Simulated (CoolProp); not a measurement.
The fluid at 293.15 K and 0.123 MPa flows at 1 m/s in a round tube of 50 mm bore and 0.25 µm roughness, fully developed (64/Re and Nu = 3.66 if laminar; Colebrook and Gnielinski if turbulent). The same conditions are run with several fluids, on thermodynamics alone (safety and materials aside).

Values from CoolProp's reference Helmholtz-energy equation of state of each fluid (C2F6 (R116): Lemmon 2006; isobutane: Bücker 2006; R1234yf: Lemmon 2022).

| fluid | Reynolds number | Darcy friction factor | pressure drop (Pa/m) | heat-transfer coefficient (W/(m² K)) | mass flow (kg/h) |
|---|---|---|---|---|---|
| C2F6 (R116) | ? | 0.0244 | ? | 18.3 | 49.9 |
| isobutane | 20600 | ? | ? | 17.8 | 21.5 |
| R1234yf | 24300 | ? | ? | ? | 41.9 |

Question: Some entries are withheld; supply them.

Answer: 
- C2F6 (R116), Reynolds number: 25400
- C2F6 (R116), pressure drop (Pa/m): 1.73
- isobutane, Darcy friction factor: 0.0257
- isobutane, pressure drop (Pa/m): 0.781
- R1234yf, Darcy friction factor: 0.0247
- R1234yf, pressure drop (Pa/m): 1.46
- R1234yf, heat-transfer coefficient (W/(m² K)): 17.3

Transport values come from each fluid's own correlations; those of C2F6 (R116), R1234yf are estimates that may be off by 10 % or more.
